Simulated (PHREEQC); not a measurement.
PHREEQC input (ion-association model, wateq4f.dat):

```
SOLUTION 1
  temp 25
  units mmol/kgw
  pH 7 charge
  K 32.082
  S(6) 0.041
  C(4) 1 CO2(g) -1
END
```

Output (species under 1e-10 mol/kgw left out):

```
Initial solution 1.

-----------------------------Solution composition------------------------------

	Elements           Molality       Moles

	C(4)              3.534e-02   3.534e-02  Equilibrium with CO2(g)
	K                 3.208e-02   3.208e-02
	S(6)              4.100e-05   4.100e-05

----------------------------Description of solution----------------------------

                                       pH  =   7.255      Charge balance
                                       pe  =   4.000
                        Activity of water  =   0.999
                 Ionic strength (mol/kgw)  =   3.216e-02
                       Mass of water (kg)  =   1.000e+00
                 Total alkalinity (eq/kg)  =   3.200e-02
                       Total CO2 (mol/kg)  =   3.534e-02
                       Temperature (°C)  =  25.00
                  Electrical balance (eq)  =  -3.714e-12
 Percent error, 100*(Cat-|An|)/(Cat+|An|)  =  -0.00
                               Iterations  =   7
                                  Total H  = 1.110443e+02
                                  Total O  = 5.560901e+01

----------------------------Distribution of species----------------------------

                                               Log       Log       Log    mole V
   Species          Molality    Activity  Molality  Activity     Gamma  cm³/mol

   OH-             2.141e-07   1.798e-07    -6.669    -6.745    -0.076     (0)
   H+              6.381e-08   5.561e-08    -7.195    -7.255    -0.060      0.00
   H2O             5.551e+01   9.989e-01     1.744    -0.000     0.000     18.07
C(4)          3.534e-02
   HCO3-           3.191e-02   2.720e-02    -1.496    -1.565    -0.069     (0)
   CO2             3.379e-03   3.405e-03    -2.471    -2.468     0.003     (0)
   CO3-2           4.347e-05   2.294e-05    -4.362    -4.639    -0.278     (0)
K             3.208e-02
   K+              3.208e-02   2.697e-02    -1.494    -1.569    -0.075     (0)
   KSO4-           4.250e-06   3.622e-06    -5.372    -5.441    -0.069     (0)
S(6)          4.100e-05
   SO4-2           3.675e-05   1.911e-05    -4.435    -4.719    -0.284     (0)
   KSO4-           4.250e-06   3.622e-06    -5.372    -5.441    -0.069     (0)
   HSO4-           1.221e-10   1.033e-10    -9.913    -9.986    -0.072     (0)

------------------------------Saturation indices-------------------------------

  Phase               SI** log IAP   log K(298 K,   1 atm)

  CO2(g)           -1.00     -2.47   -1.47  CO2
  H2(g)           -22.51    -25.66   -3.15  H2
  H2O(g)           -1.51     -0.00    1.51  H2O
  O2(g)           -38.17    -41.06   -2.89  O2

**For a gas, SI = log10(fugacity). Fugacity = pressure * phi / 1 atm.
  For ideal gases, phi = 1.
```

This is a speciation only: nothing precipitates in the calculation. Species that the database lacks are ignored. Rows of some solids may be left out of the saturation table. The pe isn't typed and stays at its default of 4, so the indices of metals, sulfur and redox gases mean little.
